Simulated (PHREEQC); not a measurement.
PHREEQC input (ion-association model, wateq4f.dat):

```
SOLUTION 1
  temp 5
  units mol/kgw
  pH 7 charge
  K 0.1722
  C(4) 0.0011
END
```

Output (species under 1e-10 mol/kgw left out):

```
Initial solution 1.

-----------------------------Solution composition------------------------------

	Elements           Molality       Moles

	C(4)              1.100e-03   1.100e-03
	K                 1.722e-01   1.722e-01

----------------------------Description of solution----------------------------

                                       pH  =  13.826      Charge balance
                                       pe  =   4.000
                        Activity of water  =   0.994
                 Ionic strength (mol/kgw)  =   1.733e-01
                       Mass of water (kg)  =   1.000e+00
                 Total alkalinity (eq/kg)  =   1.722e-01
                       Total CO2 (mol/kg)  =   1.100e-03
                       Temperature (°C)  =   5.00
                  Electrical balance (eq)  =  -1.669e-12
 Percent error, 100*(Cat-|An|)/(Cat+|An|)  =  -0.00
                               Iterations  =  10
                                  Total H  = 1.111824e+02
                                  Total O  = 5.567952e+01

----------------------------Distribution of species----------------------------

                                               Log       Log       Log    mole V
   Species          Molality    Activity  Molality  Activity     Gamma  cm³/mol

   OH-             1.700e-01   1.233e-01    -0.770    -0.909    -0.140     (0)
   H2O             5.551e+01   9.942e-01     1.744    -0.003     0.000     18.02
C(4)          1.100e-03
   CO3-2           1.100e-03   3.681e-04    -2.959    -3.434    -0.475     (0)
   HCO3-           2.592e-07   1.971e-07    -6.586    -6.705    -0.119     (0)
K             1.722e-01
   K+              1.722e-01   1.256e-01    -0.764    -0.901    -0.137     (0)

------------------------------Saturation indices-------------------------------

  Phase               SI** log IAP   log K(278 K,   1 atm)

  CO2(g)          -12.82    -14.01   -1.19  CO2
  H2(g)           -35.65    -38.71   -3.06  H2
  H2O(g)           -2.07     -0.00    2.06  H2O
  O2(g)           -19.17    -21.89   -2.71  O2

**For a gas, SI = log10(fugacity). Fugacity = pressure * phi / 1 atm.
  For ideal gases, phi = 1.
```

No solid was allowed to form. Complexes and solids missing from the database can't appear. At this temperature some constants are extrapolated from 25 °C, and those without enthalpy data are left unchanged. Rows of some solids may be left out of the saturation table. The pe isn't typed and stays at its default of 4, so the indices of metals, sulfur and redox gases mean little. Solids whose constants lack an enthalpy keep their 25 °C log K in the table.
